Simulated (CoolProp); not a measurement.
The fluid at 252.06 K and 0.167 MPa flows at 9.5 m/s in a round tube of 1 mm bore and 1.5 µm roughness, fully developed (64/Re and Nu = 3.66 if laminar; Colebrook and Gnielinski if turbulent). The same conditions are run with several fluids, on thermodynamics alone (safety and materials aside).

The numbers come from the reference Helmholtz-energy equation of state of each fluid (propylene: Lemmon 2013; R410A: Lemmon 2003; oxygen: Schmidt 1985; CHF3 (R23): Penoncello 2003; CF4 (R14): Platzer 1990) in CoolProp. The equations of Platzer and Polt are older, rougher fits. Blends and air are pseudo-pure fits.

```tsv
fluid	Reynolds number	Darcy friction factor	pressure drop (Pa/m)	heat-transfer coefficient (W/(m² K))	mass flow (kg/h)
propylene	4650	0.0398	6280	212	0.0940
R410A	5340	0.0384	10500	197	0.162
oxygen	1350	___	5450	83.0	___
CHF3 (R23)	4290	0.0406	10500	170	0.153
CF4 (R14)	4520	0.0401	12800	195	___
```

Q: What belongs in the gaps?

A: 
- oxygen, Darcy friction factor: 0.0473
- oxygen, mass flow (kg/h): 0.0686
- CF4 (R14), mass flow (kg/h): 0.190

Transport values come from each fluid's own correlations; those of propylene, CF4 (R14) are estimates that may be off by 10 % or more.
